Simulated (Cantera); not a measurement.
## Premixed flame

A freely propagating, adiabatic, planar premixed flame of 9.98 % CH₄, 15.0 % O₂, 75.0 % N₂, equivalence ratio 1.3, unburnt at 375 K and 1730 Torr; mixture-averaged transport, grid criteria slope 0.08 and curve 0.16, no radiation.

Model: GRI-Mech 3.0 (53 species, 325 reactions), integrated in Cantera. Burning velocities carry a grid error of a few per cent, more on coarse grids.

```tsv
z (mm)	T (K)	u (m/s)	x CH₄	x O₂	x CH₂CO	x CO	x CH₃	x H₂O₂
-3.07	376	0.0691	0.0995	0.149	<1e-8	1.09e-5	<1e-8	2.84e-8
-2.05	385	0.0711	0.0985	0.148	2.43e-7	0.000200	<1e-8	5.20e-7
-1.54	416	0.0773	0.0960	0.146	1.69e-6	0.000912	<1e-8	2.34e-6
-1.02	557	0.104	0.0864	0.134	1.58e-5	0.00473	4.04e-8	1.12e-5
-0.512	993	0.189	0.0566	0.0935	0.000118	0.0201	1.77e-5	2.91e-5
-0.256	1338	0.257	0.0317	0.0563	0.000262	0.0349	0.000225	5.62e-6
0	1654	0.319	0.00979	0.0194	0.000240	0.0487	0.000713	5.01e-7
0.256	1786	0.345	0.00304	0.00448	6.45e-5	0.0514	0.000431	1.12e-7
0.512	1820	0.351	0.00187	0.00129	2.52e-5	0.0504	0.000212	2.63e-8
1.02	1834	0.353	0.00144	0.000237	8.13e-6	0.0490	8.41e-5	<1e-8
2.05	1837	0.354	0.00121	2.55e-5	3.35e-6	0.0481	4.25e-5	<1e-8
4.10	1836	0.354	0.000966	1.07e-6	2.26e-6	0.0480	3.02e-5	<1e-8
8.19	1834	0.354	0.000669	2.93e-8	1.38e-6	0.0489	2.01e-5	<1e-8
```
x: mole fraction of selected species; z is measured from the peak of heat release.

laminar burning velocity: 6.89 cm/s
thermal thickness: 1.02 mm
peak x(CH₂CO): 0.000314
peak x(CO): 0.0515
peak x(CH₃): 0.000715
peak x(H₂O₂): 2.93e-5
